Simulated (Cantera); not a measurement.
**Adiabatic ignition**

An adiabatic, constant-pressure homogeneous reactor starts with C2H4 : O2 : N2 = 1 : 2.73 : 10.3 (molar parts), equivalence ratio 1.1, at 1823 K and 760 Torr.

Detailed kinetics in Cantera: GRI-Mech 3.0 (53 species, 325 reactions). GRI-Mech 3.0 was tuned for natural gas; its chemistry of ethylene as a main component is partial and can be far from experiment.

| t (s) | T (K) | x C2H4 | x O2 | x H2O2 | x OH | x N2O |
|---|---|---|---|---|---|---|
| 9.00e-6 | 1915 | 0.0446 | 0.168 | 2.78e-5 | 0.00214 | 2.78e-8 |
| 2.17e-5 | 2755 | <1e-12 | 0.0287 | 1.14e-7 | 0.0263 | 2.42e-7 |
| 5.25e-5 | 2808 | <1e-12 | 0.0272 | 1.28e-7 | 0.0264 | 2.95e-7 |
| 0.000127 | 2884 | <1e-12 | 0.0256 | 1.67e-7 | 0.0261 | 4.18e-7 |
| 0.000306 | 2936 | <1e-12 | 0.0235 | 2.06e-7 | 0.0254 | 5.57e-7 |
| 0.000740 | 2938 | <1e-12 | 0.0218 | 2.05e-7 | 0.0246 | 6.35e-7 |
| 0.00179 | 2936 | <1e-12 | 0.0211 | 2.01e-7 | 0.0243 | 6.73e-7 |
| 0.00432 | 2936 | <1e-12 | 0.0210 | 2.01e-7 | 0.0242 | 6.75e-7 |
| 0.0104 | 2936 | <1e-12 | 0.0210 | 2.01e-7 | 0.0242 | 6.75e-7 |
| 0.0252 | 2936 | <1e-12 | 0.0210 | 2.01e-7 | 0.0242 | 6.75e-7 |
| 0.0608 | 2936 | <1e-12 | 0.0210 | 2.01e-7 | 0.0242 | 6.75e-7 |
| 0.147 | 2936 | <1e-12 | 0.0210 | 2.01e-7 | 0.0242 | 6.75e-7 |
| 0.355 | 2936 | <1e-12 | 0.0210 | 2.01e-7 | 0.0242 | 6.75e-7 |
| 0.857 | 2936 | <1e-12 | 0.0210 | 2.01e-7 | 0.0242 | 6.75e-7 |
| 2.07 | 2936 | <1e-12 | 0.0210 | 2.01e-7 | 0.0242 | 6.75e-7 |
| 5.00 | 2936 | <1e-12 | 0.0210 | 2.01e-7 | 0.0242 | 6.75e-7 |
x: mole fraction; the columns are a selection and need not sum to one.

```yaml
time_of_steepest_temperature_rise: 12.0 µs
temperature at 5.00 s: 2936 K
equilibrium_temperature: 2936 K
x(C2H4) at 5.00 s: <1e-12 (gas-phase equilibrium <1e-12)
x(O2) at 5.00 s: 0.0210 (gas-phase equilibrium 0.0210)
x(H2O2) at 5.00 s: 2.01e-7 (gas-phase equilibrium 2.01e-7)
```
